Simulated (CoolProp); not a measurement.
The fluid at 293.15 K and 0.00813 MPa is throttled through a valve to 0.00235 MPa with no heat exchange. The same conditions are run with several fluids, on thermodynamics alone (safety and materials aside).

Model: reference Helmholtz-energy equation of state of each fluid (benzene: Thol 2012; R1123: Akasaka 2020; R21: Platzer 1990; dry air: Lemmon 2000; carbonyl sulfide: Lemmon 2006), in CoolProp. The equations of Platzer and Polt are older, rougher fits. Blends and air are pseudo-pure fits.

| fluid | temperature change (K) | final density (kg/m³) |
|---|---|---|
| benzene | -0.3 | … |
| R1123 | -0.1 | … |
| R21 | -0.3 | 0.0994 |
| dry air | … | … |
| carbonyl sulfide | -0.1 | … |

Q: What belongs in the gaps?

A: 
- benzene, final density (kg/m³): 0.0755
- R1123, final density (kg/m³): 0.0791
- dry air, temperature change (K): -0.0
- dry air, final density (kg/m³): 0.0279
- carbonyl sulfide, final density (kg/m³): 0.0580
